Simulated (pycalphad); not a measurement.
All values are pycalphad results on the COST 507 light-alloy database (1999) (1 atm), not direct measurements. The data set is of 1999 and partly superseded. Amounts are mole fractions of atoms.

Task: Give the equilibrium state of Hf-2.65B (at.%) at 1927 °C.

Result: 
```
T = 2200.00 K, P = 101325 Pa, N = 1 mol of atoms
G = -169841 J/mol, H = 68639 J/mol, S = 108.40 J/(mol K)  (SER reference)
chemical potentials (J/mol): Hf -168542, B -217557
phase             fraction      x(Hf)       x(B)
BCC_A2              0.8573     0.9918     0.0082
LIQUID              0.1427     0.8638     0.1362
```

Task: Give the equilibrium state of Hf-2.65B (at.%) at 1327 °C.

Result: 
```
T = 1600.00 K, P = 101325 Pa, N = 1 mol of atoms
G = -110639 J/mol, H = 35754 J/mol, S = 91.50 J/(mol K)  (SER reference)
chemical potentials (J/mol): Hf -108537, B -187846
phase             fraction      x(Hf)       x(B)
HCP_A3              0.9558     0.9954     0.0046
BM                  0.0442     0.5000     0.5000
```

Database names, with the compositions (at.%) that they take in these runs: BM: Hf 50 B 50. BCC_A2 is bcc; HCP_A3 is hcp.
